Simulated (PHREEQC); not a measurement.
PHREEQC input (ion-association model, phreeqc.dat):

```
SOLUTION 1
  temp 80
  units mmol/kgw
  pH 7 charge
END
USE solution 1
INCREMENTAL_REACTIONS true
KINETICS 1
  Quartz
    -formula SiO2
    -m0 0.037
    -parms 26 1
  -steps 5.625e+07 5.625e+07 5.63e+07 5.62e+07 5.62e+07 5.63e+07 5.63e+07 5.62e+07 5.62e+07 5.63e+07 5.63e+07 5.62e+07 5.62e+07 5.63e+07 5.63e+07 5.62e+07
  -cvode true
EQUILIBRIUM_PHASES 1
  CO2(g) -1.5 10
  O2(g) -0.68 10
SELECTED_OUTPUT 1
  -reset false
  -pH true
  -pe true
  -ionic_strength true
  -water true
  -kinetic_reactants Quartz
  -totals C Si C(-4) C(4)
  -molalities H+ H4SiO4 CO3-2 OH- O2 HCO3- CO2 (CO2)2 H3SiO4- H2SiO4-2
  -saturation_indices Quartz SiO2(a)
PRINT
  -reset false
END
```

Selected output (columns that matter, 12 of 16 rows; time (s) added in front):

```
time (s)	pH	mu	C	Si	m_H+	m_H4SiO4	m_OH-	m_HCO3-	si_Quartz	si_SiO2(a)	k_Quartz	dk_Quartz
5.625e+07	4.868	1.3618e-05	0.00041293	0.00023331	1.3618e-05	0.0002333	1.9113e-08	1.3588e-05	-0.3354	-1.3021	0.036767	-0.00023331
1.125e+08	4.8679	1.362e-05	0.00041293	0.00035854	1.362e-05	0.00035852	1.9109e-08	1.3586e-05	-0.1488	-1.1155	0.036641	-0.00012523
2.25e+08	4.8678	1.3623e-05	0.00041293	0.00046239	1.3623e-05	0.00046237	1.9106e-08	1.3583e-05	-0.0384	-1.0051	0.036538	-3.635e-05
2.812e+08	4.8678	1.3623e-05	0.00041293	0.00048203	1.3623e-05	0.000482	1.9105e-08	1.3583e-05	-0.0203	-0.987	0.036518	-1.9636e-05
3.375e+08	4.8678	1.3623e-05	0.00041293	0.00049264	1.3623e-05	0.00049262	1.9105e-08	1.3583e-05	-0.0108	-0.9775	0.036507	-1.0617e-05
4.5e+08	4.8678	1.3623e-05	0.00041292	0.00050146	1.3623e-05	0.00050144	1.9105e-08	1.3582e-05	-0.0031	-0.9698	0.036499	-3.0812e-06
5.062e+08	4.8678	1.3623e-05	0.00041292	0.00050313	1.3623e-05	0.0005031	1.9104e-08	1.3582e-05	-0.0017	-0.9684	0.036497	-1.6683e-06
6.188e+08	4.8678	1.3623e-05	0.00041292	0.00050451	1.3623e-05	0.00050449	1.9104e-08	1.3582e-05	-0.0005	-0.9672	0.036496	-4.8311e-07
6.75e+08	4.8678	1.3623e-05	0.00041292	0.00050477	1.3623e-05	0.00050475	1.9104e-08	1.3582e-05	-0.0003	-0.967	0.036495	-2.6064e-07
7.312e+08	4.8678	1.3623e-05	0.00041292	0.00050491	1.3623e-05	0.00050489	1.9104e-08	1.3582e-05	-0.0001	-0.9668	0.036495	-1.4118e-07
8.438e+08	4.8678	1.3623e-05	0.00041292	0.00050503	1.3623e-05	0.00050501	1.9104e-08	1.3582e-05	-0	-0.9667	0.036495	-4.1823e-08
9e+08	4.8678	1.3623e-05	0.00041292	0.00050505	1.3623e-05	0.00050503	1.9104e-08	1.3582e-05	-0	-0.9667	0.036495	-2.3066e-08
```

At this temperature some constants are extrapolated from 25 °C, and those without enthalpy data are left unchanged.
